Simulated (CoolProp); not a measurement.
The fluid at 293.15 K and 11.2 MPa flows at 9.6 m/s in a round tube of 20 mm bore and 1.5 µm roughness, fully developed (64/Re and Nu = 3.66 if laminar; Colebrook and Gnielinski if turbulent). The same conditions are run with several fluids, on thermodynamics alone (safety and materials aside).

Model: reference Helmholtz-energy equation of state of each fluid (sulfur hexafluoride: Guder 2009; R11: Jacobsen 1992; n-dodecane: Lemmon 2004; R22: Kamei 1995; R152A: Outcalt 1996), in CoolProp.

Problem. Rank sulfur hexafluoride, R11, n-dodecane, R22, R152A by Reynolds number, highest first.

Solution. sulfur hexafluoride (1610000), R22 (1510000), R152A (905000), R11 (571000), n-dodecane (85200)

| fluid | Darcy friction factor | pressure drop (Pa/m) | heat-transfer coefficient (W/(m² K)) | mass flow (kg/h) |
|---|---|---|---|---|
| sulfur hexafluoride | 0.0125 | 45100 | 15500 | 16900 |
| R11 | 0.0139 | 48500 | 11000 | 16400 |
| n-dodecane | 0.0190 | 33100 | 6320 | 8220 |
| R22 | 0.0126 | 36500 | 17000 | 13700 |
| R152A | 0.0132 | 28700 | 16100 | 10200 |

Transport values come from each fluid's own correlations; those of R11, R22, R152A are estimates that may be off by 10 % or more.
